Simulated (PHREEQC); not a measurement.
0.027 g of hydrous ferric oxide (600 m²/g; 0.2 weak and 0.005 strong sites per Fe, Dzombak-Morel constants, diffuse double layer) in 1 kg of water with 0.005 mol/kgw of an inert sodium salt and 1.9e-06 mol/kgw MgCl2, 1.1e-07 mol/kgw MnCl2 and 6.3e-08 mol/kgw CdCl2, at 25 °C; the pH is set by adding NaOH or the inert anion's acid. The system is closed to oxygen. CO2 from the air is kept out. No solid was allowed to form.

Model: ion-association model, wateq4f.dat, run in PHREEQC.

```
pH    Mg sorbed (%)  Mn sorbed (%)  Cd sorbed (%)
----  -------------  -------------  -------------
4               0.0            0.0            0.0
4.5             0.0            0.0            0.0
5               0.0            0.0            0.0
6               0.0            0.4            2.9
6.5             0.0            3.4           20.3
7               0.1           23.4           68.7
7.5             0.7           72.9           95.1
8.5            37.6           99.6           99.9
9              83.9           99.9          100.0
9.5            97.9          100.0          100.0
10             99.7          100.0          100.0
11            100.0          100.0          100.0
11.5          100.0          100.0          100.0
12            100.0          100.0          100.0
```
